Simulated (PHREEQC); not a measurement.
PHREEQC input (Pitzer model, pitzer.dat):

```
SOLUTION 1
  temp 9.6
  units mol/kgw
  pH 7 charge
  Cl 0.44
  Ca 0.22
  S(6) 0.028
  K 0.056
END
```

Output:

```
Initial solution 1.

-----------------------------Solution composition------------------------------

	Elements           Molality       Moles

	Ca                2.200e-01   2.200e-01
	Cl                4.400e-01   4.400e-01
	K                 5.600e-02   5.600e-02
	S(6)              2.800e-02   2.800e-02

----------------------------Description of solution----------------------------

                                       pH  =   7.121      Charge balance
                                       pe  =   4.000
    Specific Conductance (µS/cm,  10°C)  = 26489
                        Density (g/cm³)  =   1.02379
                               Volume (L)  =   1.00538
                        Activity of water  =   0.989
                 Ionic strength (mol/kgw)  =   7.440e-01
                       Mass of water (kg)  =   1.000e+00
                 Total alkalinity (eq/kg)  =   5.703e-17
                       Temperature (°C)  =   9.60
                  Electrical balance (eq)  =   3.234e-12
 Percent error, 100*(Cat-|An|)/(Cat+|An|)  =   0.00
                               Iterations  =  10
                         Gamma iterations  =   4
                      Osmotic coefficient  =   0.84593
                         Density of water  =   0.99973
                                  Total H  = 1.110124e+02
                                  Total O  = 5.561822e+01

----------------------------Distribution of species----------------------------

                                                    MacInnes  MacInnes
                                MacInnes       Log       Log       Log    mole V
   Species          Molality    Activity  Molality  Activity     Gamma  cm³/mol

   OH-             1.051e-07   3.710e-08    -6.978    -7.431    -0.452     -3.56
   H+              9.329e-08   7.565e-08    -7.030    -7.121    -0.091      0.00
   H2O             5.551e+01   9.887e-01     1.744    -0.005     0.000     18.02
Ca            2.200e-01
   Ca+2            2.200e-01   5.456e-02    -0.658    -1.263    -0.606    -17.21
Cl            4.400e-01
   Cl-             4.400e-01   2.714e-01    -0.357    -0.566    -0.210     18.05
K             5.600e-02
   K+              5.600e-02   3.738e-02    -1.252    -1.427    -0.176      9.11
S(6)          2.800e-02
   SO4-2           2.800e-02   1.694e-03    -1.553    -2.771    -1.218     16.13
   HSO4-           1.179e-08   8.052e-09    -7.929    -8.094    -0.166     39.50

------------------------------Saturation indices-------------------------------

  Phase               SI** log IAP   log K(282 K,   1 atm)

  Arcanite         -3.51     -5.63   -2.12  K2SO4
  Goergeyite        4.64    -25.80  -30.45  K2Ca5(SO4)6H2O
  Gypsum            0.56     -4.04   -4.60  CaSO4:2H2O
  H2O(g)           -1.93     -0.00    1.92  H2O
  Misenite        -62.74    -73.54  -10.81  K8H6(SO4)7
  Portlandite     -10.93    -16.12   -5.19  Ca(OH)2
  Sylvite          -2.70     -1.99    0.71  KCl
  Syngenite        -3.55     -9.67   -6.12  K2Ca(SO4)2:H2O

**For a gas, SI = log10(fugacity). Fugacity = pressure * phi / 1 atm.
  For ideal gases, phi = 1.
```

Precipitation was switched off in this run. The solution is supersaturated, for example in Gypsum, so a real one may precipitate; this is no full list. Constants without temperature data keep their 25 °C values here. Rows of some solids may be left out of the saturation table. The pe isn't typed and stays at its default of 4, so the indices of metals, sulfur and redox gases mean little. Solids whose constants lack an enthalpy keep their 25 °C log K in the table.
